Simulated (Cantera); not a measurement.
Input (Python, Cantera) and output of one run.

```python
import numpy as np
import cantera as ct

gas_names = """
    C CH CH2 CH3 CH4 C2 C2H C2H2,acetylene C2H2,vinylidene C2H3,vinyl C2H4 C2H5 C2H6 C3 C3H3,propargyl
    C3H4,allene C3H4,propyne C3H4,cyclo- C3H5,allyl C3H6,propylene C3H6,cyclo- C3H7,n-propyl
    C3H7,i-propyl C3H8 C4 C4H2 C4H4,1,3-cyclo- C4H6,butadiene C4H6,2-butyne C4H6,cyclo- C4H8,1-butene
    C4H8,cis2-buten C4H8,tr2-butene C4H8,isobutene C4H8,cyclo- C4H9,n-butyl C4H9,i-butyl C4H9,s-butyl
    C4H9,t-butyl C4H10,isobutane C4H10,n-butane C5 C5H6,1,3cyclo- C5H8,cyclo- C5H10,1-pentene
    C5H10,cyclo- C5H11,pentyl C5H11,t-pentyl C5H12,n-pentane C5H12,i-pentane CH3C(CH3)2CH3 C6H2
    C6H5,phenyl C6H6 C6H10,cyclo- C6H12,1-hexene C6H12,cyclo- C6H13,n-hexyl C7H7,benzyl C7H8
    C7H14,1-heptene C7H15,n-heptyl C7H16,n-heptane C8H8,styrene C8H10,ethylbenz C8H16,1-octene
    C8H17,n-octyl C8H18,isooctane C8H18,n-octane C9H19,n-nonyl C10H8,naphthale C10H21,n-decyl
    C12H9,o-bipheny C12H10,bipheny H H2 Si SiC SiC2 SiC4H12 SiH SiH2 SiH3 SiH4 Si2 Si2C Si3
""".split()
cond_names = """
    C(gr) C6H6(L) C7H8(L) C8H18(L),n-octa Si(cr) Si(L) SiC(b)
""".split()


def load(file, names, dense=False):
    # The tables refer to 1 bar. Condensed volumes are neglected.
    table = {s.name: s for s in ct.Species.list_from_file(file)}
    out = []
    for n in names:
        d = dict(table[n].input_data)
        d["thermo"] = dict(d["thermo"], **{"reference-pressure": 1e5})
        if dense:
            d["equation-of-state"] = {"model": "constant-volume", "density": "1e6 g/cm^3"}
        out.append(ct.Species.from_dict(d))
    return out


gas = ct.Solution(thermo="ideal-gas", species=load("nasa_gas.yaml", gas_names))
cond = {s.name: ct.Solution(thermo="fixed-stoichiometry", species=[s], name=s.name)
        for s in load("nasa_condensed.yaml", cond_names, dense=True)}
atoms = {
    'Si(CH3)4': {'Si': 1, 'C': 4, 'H': 12},
    'C3H8': {'C': 3, 'H': 8},
    'H2': {'H': 2},
}
top_T = {'C(gr)': 4500, 'SiC(b)': 3050}  # K; cautious upper limits of use, not melting points


def equilibrate(T, P, feed):
    n = {}
    for name, mol in feed.items():
        for a, k in atoms[name].items():
            n[a] = n.get(a, 0.0) + k * mol
    gas.TPX = T, P, n
    mass = sum(n.values()) * gas.mean_molecular_weight
    gas.equilibrate("TP")
    valid = [c for c in cond.values() if c.min_temp <= T <= top_T.get(c.name, c.max_temp)]
    mix = ct.Mixture([(gas, mass / gas.mean_molecular_weight)] + [(c, 0.0) for c in valid])
    mix.T, mix.P = T, P
    mix.equilibrate("TP", solver="vcs", rtol=1e-11, max_steps=5000)
    return mix


results = []
P = 10000  # Pa
for T in [1975, 2025, 2075, 2125, 2175, 2225, 2275, 2325, 2375, 2425, 2475, 2525]:
    for m in [20, 24, 28, 33, 39, 46, 55, 65, 76, 90, 110, 130, 150]:
        feed = {'Si(CH3)4': 1, 'C3H8': 0.017, 'H2': m}  # mol
        mix = equilibrate(T, P, feed)
        results.append((T, P, feed, dict(zip(mix.species_names, mix.species_moles))))

for T, P, feed, n in results:
    print(f"{T:7g} {feed['H2']:10.4g}  " + (" + ".join(c for c in cond_names if n.get(c, 0) > 1e-12) or "gas only"))
```

It prints:

```
   1975         20  C(gr) + SiC(b)
   1975         24  C(gr) + SiC(b)
   1975         28  C(gr) + SiC(b)
   1975         33  C(gr) + SiC(b)
   1975         39  C(gr) + SiC(b)
   1975         46  C(gr) + SiC(b)
   1975         55  C(gr) + SiC(b)
   1975         65  C(gr) + SiC(b)
   1975         76  C(gr) + SiC(b)
   1975         90  C(gr) + SiC(b)
   1975        110  C(gr) + SiC(b)
   1975        130  C(gr) + SiC(b)
   1975        150  C(gr) + SiC(b)
   2025         20  C(gr) + SiC(b)
   2025         24  C(gr) + SiC(b)
   2025         28  C(gr) + SiC(b)
   2025         33  C(gr) + SiC(b)
   2025         39  C(gr) + SiC(b)
   2025         46  C(gr) + SiC(b)
   2025         55  C(gr) + SiC(b)
   2025         65  C(gr) + SiC(b)
   2025         76  C(gr) + SiC(b)
   2025         90  C(gr) + SiC(b)
   2025        110  C(gr) + SiC(b)
   2025        130  C(gr) + SiC(b)
   2025        150  C(gr) + SiC(b)
   2075         20  C(gr) + SiC(b)
   2075         24  C(gr) + SiC(b)
   2075         28  C(gr) + SiC(b)
   2075         33  C(gr) + SiC(b)
   2075         39  C(gr) + SiC(b)
   2075         46  C(gr) + SiC(b)
   2075         55  C(gr) + SiC(b)
   2075         65  C(gr) + SiC(b)
   2075         76  C(gr) + SiC(b)
   2075         90  C(gr) + SiC(b)
   2075        110  C(gr) + SiC(b)
   2075        130  C(gr) + SiC(b)
   2075        150  C(gr) + SiC(b)
   2125         20  C(gr) + SiC(b)
   2125         24  C(gr) + SiC(b)
   2125         28  C(gr) + SiC(b)
   2125         33  C(gr) + SiC(b)
   2125         39  C(gr) + SiC(b)
   2125         46  C(gr) + SiC(b)
   2125         55  C(gr) + SiC(b)
   2125         65  C(gr) + SiC(b)
   2125         76  C(gr) + SiC(b)
   2125         90  C(gr) + SiC(b)
   2125        110  C(gr) + SiC(b)
   2125        130  C(gr) + SiC(b)
   2125        150  C(gr) + SiC(b)
   2175         20  C(gr) + SiC(b)
   2175         24  C(gr) + SiC(b)
   2175         28  C(gr) + SiC(b)
   2175         33  C(gr) + SiC(b)
   2175         39  C(gr) + SiC(b)
   2175         46  C(gr) + SiC(b)
   2175         55  C(gr) + SiC(b)
   2175         65  C(gr) + SiC(b)
   2175         76  C(gr) + SiC(b)
   2175         90  C(gr) + SiC(b)
   2175        110  C(gr) + SiC(b)
   2175        130  C(gr) + SiC(b)
   2175        150  C(gr) + SiC(b)
   2225         20  C(gr) + SiC(b)
   2225         24  C(gr) + SiC(b)
   2225         28  C(gr) + SiC(b)
   2225         33  C(gr) + SiC(b)
   2225         39  C(gr) + SiC(b)
   2225         46  C(gr) + SiC(b)
   2225         55  C(gr) + SiC(b)
   2225         65  C(gr) + SiC(b)
   2225         76  C(gr) + SiC(b)
   2225         90  C(gr) + SiC(b)
   2225        110  C(gr) + SiC(b)
   2225        130  C(gr) + SiC(b)
   2225        150  C(gr) + SiC(b)
   2275         20  C(gr) + SiC(b)
   2275         24  C(gr) + SiC(b)
   2275         28  C(gr) + SiC(b)
   2275         33  C(gr) + SiC(b)
   2275         39  C(gr) + SiC(b)
   2275         46  C(gr) + SiC(b)
   2275         55  C(gr) + SiC(b)
   2275         65  C(gr) + SiC(b)
   2275         76  C(gr) + SiC(b)
   2275         90  C(gr) + SiC(b)
   2275        110  C(gr) + SiC(b)
   2275        130  C(gr) + SiC(b)
   2275        150  C(gr) + SiC(b)
   2325         20  C(gr) + SiC(b)
   2325         24  C(gr) + SiC(b)
   2325         28  C(gr) + SiC(b)
   2325         33  C(gr) + SiC(b)
   2325         39  C(gr) + SiC(b)
   2325         46  C(gr) + SiC(b)
   2325         55  C(gr) + SiC(b)
   2325         65  C(gr) + SiC(b)
   2325         76  C(gr) + SiC(b)
   2325         90  C(gr) + SiC(b)
   2325        110  C(gr) + SiC(b)
   2325        130  C(gr) + SiC(b)
   2325        150  C(gr) + SiC(b)
   2375         20  C(gr) + SiC(b)
   2375         24  C(gr) + SiC(b)
   2375         28  C(gr) + SiC(b)
   2375         33  C(gr) + SiC(b)
   2375         39  C(gr) + SiC(b)
   2375         46  C(gr) + SiC(b)
   2375         55  C(gr) + SiC(b)
   2375         65  C(gr) + SiC(b)
   2375         76  C(gr) + SiC(b)
   2375         90  C(gr) + SiC(b)
   2375        110  C(gr) + SiC(b)
   2375        130  C(gr) + SiC(b)
   2375        150  C(gr) + SiC(b)
   2425         20  C(gr) + SiC(b)
   2425         24  C(gr) + SiC(b)
   2425         28  C(gr) + SiC(b)
   2425         33  C(gr) + SiC(b)
   2425         39  C(gr) + SiC(b)
   2425         46  C(gr) + SiC(b)
   2425         55  C(gr) + SiC(b)
   2425         65  C(gr) + SiC(b)
   2425         76  C(gr) + SiC(b)
   2425         90  C(gr) + SiC(b)
   2425        110  C(gr)
   2425        130  C(gr)
   2425        150  C(gr)
   2475         20  C(gr) + SiC(b)
   2475         24  C(gr) + SiC(b)
   2475         28  C(gr) + SiC(b)
   2475         33  C(gr) + SiC(b)
   2475         39  C(gr) + SiC(b)
   2475         46  C(gr) + SiC(b)
   2475         55  C(gr) + SiC(b)
   2475         65  C(gr)
   2475         76  C(gr)
   2475         90  C(gr)
   2475        110  C(gr)
   2475        130  C(gr)
   2475        150  C(gr)
   2525         20  C(gr) + SiC(b)
   2525         24  C(gr) + SiC(b)
   2525         28  C(gr) + SiC(b)
   2525         33  C(gr)
   2525         39  C(gr)
   2525         46  C(gr)
   2525         55  C(gr)
   2525         65  C(gr)
   2525         76  C(gr)
   2525         90  C(gr)
   2525        110  C(gr)
   2525        130  C(gr)
   2525        150  C(gr)
```

Equilibrium computed with Cantera from the NASA thermochemical tables; the gas is ideal and each condensed phase is pure.
